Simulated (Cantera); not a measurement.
Standard-state values (1 bar) from the NASA 1993 polynomials, evaluated with Cantera. Values are per mole of reaction as written; species without (g) are pure solids or liquids, kept so even where they would boil at 1 bar.

Li2O + H(g) ⇌ 2 Li(g) + OH(g), with ΔH° = 738.6 kJ and ΔS° = 308.6 J/K at 300 K.

Question: How far is the shortcut ΔG° ≈ ΔH°(300 K) − T·ΔS°(300 K) from the full temperature-dependent value at 1448, 1498, 1548, 1598, 1648, 1698, 1748, 1798 K?

Answer: 
```
T (K)  shortcut (kJ)  full (kJ)  difference (kJ)  difference in log10 K
-----  -------------  ---------  ---------------  ---------------------
1448           291.7      314.2            -22.5                   0.81
1498           276.3      300.8            -24.5                   0.85
1548           260.9      287.4            -26.5                   0.90
1598           245.5      274.1            -28.7                   0.94
1648           230.0      260.9            -30.9                   0.98
1698           214.6      247.7            -33.2                   1.02
1748           199.2      234.7            -35.5                   1.06
1798           183.7      221.6            -37.9                   1.10
```
The shortcut ignores the heat-capacity change of the reaction.
